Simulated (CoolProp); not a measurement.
The fluid at 345.84 K and 0.0259 MPa flows at 2.8 m/s in a round tube of 50 mm bore and 0.25 µm roughness, fully developed (64/Re and Nu = 3.66 if laminar; Colebrook and Gnielinski if turbulent). The same conditions are run with several fluids, on thermodynamics alone (safety and materials aside).

Model: reference Helmholtz-energy equation of state of each fluid (water: Wagner 2002; R245fa: Akasaka 2015; R1234yf: Lemmon 2022; CF4 (R14): Platzer 1990; R152A: Outcalt 1996), in CoolProp. The equations of Platzer and Polt are older, rougher fits.

| fluid | Reynolds number | Darcy friction factor | pressure drop (Pa/m) | heat-transfer coefficient (W/(m² K)) | mass flow (kg/h) |
|---|---|---|---|---|---|
| water | (withheld) | 0.0317 | 0.405 | (withheld) | 3.23 |
| R245fa | 12400 | 0.0292 | 2.78 | 13.3 | 24.0 |
| R1234yf | 10000 | (withheld) | (withheld) | 11.1 | 20.4 |
| CF4 (R14) | 5690 | 0.0361 | 2.24 | 7.39 | (withheld) |
| R152A | 6470 | (withheld) | 1.63 | 7.98 | 11.8 |

Problem. Some entries are withheld; supply them.

Solution. 
- water, Reynolds number: 2020
- water, heat-transfer coefficient (W/(m² K)): 1.61
- R1234yf, Darcy friction factor: 0.0309
- R1234yf, pressure drop (Pa/m): 2.49
- CF4 (R14), mass flow (kg/h): 15.7
- R152A, Darcy friction factor: 0.0348

Transport values come from each fluid's own correlations; those of R245fa, R1234yf, CF4 (R14), R152A are estimates that may be off by 10 % or more.
